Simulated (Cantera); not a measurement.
A perfectly stirred reactor is fed with C2H6 : O2 : N2 = 1 : 5.74 : 21.6 (molar parts), at 750 Torr; it is adiabatic with a 775 K inlet, and is followed from long to short residence time, starting on the burning branch (τ in s: 0.35, 0.15, 0.067, 0.029, 0.013, 0.0055, 0.0024, 0.0011, 0.00046, 0.0002, 8.7e-05, 3.8e-05).

Model: GRI-Mech 3.0 (53 species, 325 reactions), integrated in Cantera.

x: mole fraction; the columns are a selection and need not sum to one.

```csv
τ (s),T (K),x C2H6,x O2,x C2H4,x NO,x H2
0.35,2078,9.98e-8,0.0766,…,0.00128,0.000219
0.15,2076,2.21e-7,0.0769,…,0.000722,0.000256
0.067,2072,4.57e-7,0.0770,…,0.000431,0.000328
0.029,2063,9.29e-7,0.0772,…,0.000267,0.000470
0.013,2049,1.76e-6,0.0774,…,0.000173,0.000702
0.0055,2026,3.42e-6,0.0777,…,0.000106,0.00109
0.0024,1994,6.46e-6,0.0783,…,6.40e-5,0.00160
0.0011,1956,1.20e-5,0.0791,…,3.96e-5,0.00222
0.00046,1902,2.50e-5,0.0808,…,2.37e-5,0.00300
0.00020,1838,5.57e-5,0.0838,…,1.40e-5,0.00378
8.7e-5,1757,0.000157,0.0903,…,6.65e-6,0.00467
3.8e-5,775,0.0353,0.203,<1e-12,<1e-12,<1e-12
```

### Question
Complete the blanks.

### Answer

- 0.35, x C2H4: 2.85e-7
- 0.15, x C2H4: 6.20e-7
- 0.067, x C2H4: 1.24e-6
- 0.029, x C2H4: 2.34e-6
- 0.013, x C2H4: 3.92e-6
- 0.0055, x C2H4: 6.22e-6
- 0.0024, x C2H4: 9.03e-6
- 0.0011, x C2H4: 1.24e-5
- 0.00046, x C2H4: 1.80e-5
- 0.00020, x C2H4: 2.91e-5
- 8.7e-5, x C2H4: 6.89e-5
